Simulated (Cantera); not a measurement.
Predominance diagram of Ti at 650 K against the partial pressures of O₂ and N₂ (log10, bar). Cantera with NASA thermochemical tables; ideal gases at 1 bar, condensed phases pure. Candidates: Ti(α), TiN(s), TiO(s), TiO₂(rutile), Ti₂O₃(s), Ti₃O₅(s), Ti₄O₇(s). Only these pure phases compete in this equilibrium. TiN, TiO: taken at fixed stoichiometry. Not in the tables: Magnéli phases beyond Ti₄O₇, Ti₂N.

```
log p(N₂) \ log p(O₂)
        columns: -68, -64.7, -61.4, -58.1, -54.9, -51.6, -48.3, -45, -41.7, -38.4, -35.1, -31.9, -28.6, -25.3, -22, -18.7, -15.4, -12.1, -8.9, -5.6, -2.3, 1
      0  A A A A A A A A B B B B B B B B B B B B B B
   -2.7  A A A A A A A B B B B B B B B B B B B B B B
   -5.4  A A A A A A A B B B B B B B B B B B B B B B
   -8.1  A A A A A A A B B B B B B B B B B B B B B B
  -10.9  A A A A A A B B B B B B B B B B B B B B B B
  -13.6  A A A A A A B B B B B B B B B B B B B B B B
  -16.3  A A A A A C B B B B B B B B B B B B B B B B
    -19  A A A A A C B B B B B B B B B B B B B B B B
  -21.7  A A A A D C B B B B B B B B B B B B B B B B
  -24.4  A A A D D C B B B B B B B B B B B B B B B B
  -27.1  A A A D D C B B B B B B B B B B B B B B B B
  -29.9  A A E D D C B B B B B B B B B B B B B B B B
  -32.6  A E E D D C B B B B B B B B B B B B B B B B
  -35.3  E E E D D C B B B B B B B B B B B B B B B B
    -38  E E E D D C B B B B B B B B B B B B B B B B
```

A: TiN(s); B: TiO₂(rutile); C: Ti₄O₇(s); D: Ti₂O₃(s); E: TiO(s).
